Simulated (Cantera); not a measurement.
Standard-state values (1 bar) from the NASA 1993 polynomials, evaluated with Cantera. Values are per mole of reaction as written; species without (g) are pure solids or liquids, kept so even where they would boil at 1 bar. The tables' values for C2F4 are old estimates.

Q: Between 1348 and 2548 K, where is each reaction favourable under standard conditions?
- 10 CH3(g) + 2 C2F4(g) = 8 CH3F(g) + 3 C2H2(g)
- 3 CH2F2(g) + C3H8(g) = 2 C2H6(g) + 2 CHF3(g)

A: 
- 10 CH3(g) + 2 C2F4(g) = 8 CH3F(g) + 3 C2H2(g): ΔG° is -1092 kJ at 1348 K and -818 kJ at 2548 K; it stays negative (K > 1). ΔH° is -1381 kJ and ΔS° -221 J/K at 2548 K.
- 3 CH2F2(g) + C3H8(g) = 2 C2H6(g) + 2 CHF3(g): ΔG° is -52 kJ at 1348 K and -20 kJ at 2548 K; it stays negative (K > 1). ΔH° is -87 kJ and ΔS° -26 J/K at 2548 K.
